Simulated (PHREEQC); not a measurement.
PHREEQC input (ion-association model, wateq4f.dat):

```
SOLUTION 1
  temp 67
  units mmol/kgw
  pH 7 charge
  F 17.19
  Na 0.19
END
```

Output (species under 1e-12 mol/kgw left out):

```
Initial solution 1.

-----------------------------Solution composition------------------------------

	Elements           Molality       Moles

	F                 1.719e-02   1.719e-02
	Na                1.900e-04   1.900e-04

----------------------------Description of solution----------------------------

                                       pH  =   2.688      Charge balance
                                       pe  =   4.000
                        Activity of water  =   1.000
                 Ionic strength (mol/kgw)  =   2.354e-03
                       Mass of water (kg)  =   1.000e+00
                 Total alkalinity (eq/kg)  =  -1.700e-02
                       Temperature (°C)  =  67.00
                  Electrical balance (eq)  =  -6.737e-17
 Percent error, 100*(Cat-|An|)/(Cat+|An|)  =  -0.00
                               Iterations  =   8
                                  Total H  = 1.110294e+02
                                  Total O  = 5.550622e+01

----------------------------Distribution of species----------------------------

                                               Log       Log       Log    mole V
   Species          Molality    Activity  Molality  Activity     Gamma  cm³/mol

   H+              2.165e-03   2.051e-03    -2.665    -2.688    -0.023      0.00
   OH-             6.878e-11   6.487e-11   -10.163   -10.188    -0.025     (0)
   H2O             5.551e+01   9.997e-01     1.744    -0.000     0.000     18.39
F             1.719e-02
   HF              1.448e-02   1.449e-02    -1.839    -1.839     0.000     (0)
   F-              2.214e-03   2.088e-03    -2.655    -2.680    -0.025     (0)
   HF2-            1.408e-04   1.327e-04    -3.852    -3.877    -0.025     (0)
   H2F2            1.074e-04   1.074e-04    -3.969    -3.969     0.000     (0)
   NaF             2.151e-07   2.152e-07    -6.667    -6.667     0.000     (0)
Na            1.900e-04
   Na+             1.898e-04   1.791e-04    -3.722    -3.747    -0.025     (0)
   NaF             2.151e-07   2.152e-07    -6.667    -6.667     0.000     (0)

------------------------------Saturation indices-------------------------------

  Phase               SI** log IAP   log K(340 K,   1 atm)

  H2(g)           -13.38    -16.69   -3.31  H2
  H2O(g)           -0.56     -0.00    0.56  H2O
  O2(g)           -44.05    -47.13   -3.08  O2

**For a gas, SI = log10(fugacity). Fugacity = pressure * phi / 1 atm.
  For ideal gases, phi = 1.
```

Precipitation was switched off in this run. Complexes and solids missing from the database can't appear. Away from 25 °C the constants follow the database's enthalpies or fits; those with neither stay at their 25 °C values. Rows of some solids may be left out of the saturation table. The pe isn't typed and stays at its default of 4, so the indices of metals, sulfur and redox gases mean little. Solids whose constants lack an enthalpy keep their 25 °C log K in the table.
